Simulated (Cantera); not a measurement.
Source: NASA polynomial tables (part measured, part estimated), evaluated in Cantera. Values are per mole of reaction as written; species without (g) are pure solids or liquids, kept so even where they would boil at 1 bar.

2 Li(g) + N2O(g) = Li2O + 2 N(g)

```csv
T (K),ΔH° (kJ),ΔS° (J/K),ΔG° (kJ),log10 K
2848,…,…,…,…
2898,93.5,-53.2,247.5,-4.46
2948,…,…,…,…
2998,…,…,…,…
```

### Question
Complete the blanks.

### Answer

- 2848, ΔH° (kJ): 91.7
- 2848, ΔS° (J/K): -53.8
- 2848, ΔG° (kJ): 244.9
- 2848, log10 K: -4.49
- 2948, ΔH° (kJ): 95.3
- 2948, ΔS° (J/K): -52.6
- 2948, ΔG° (kJ): 250.2
- 2948, log10 K: -4.43
- 2998, ΔH° (kJ): 97.0
- 2998, ΔS° (J/K): -52.0
- 2998, ΔG° (kJ): 252.8
- 2998, log10 K: -4.40
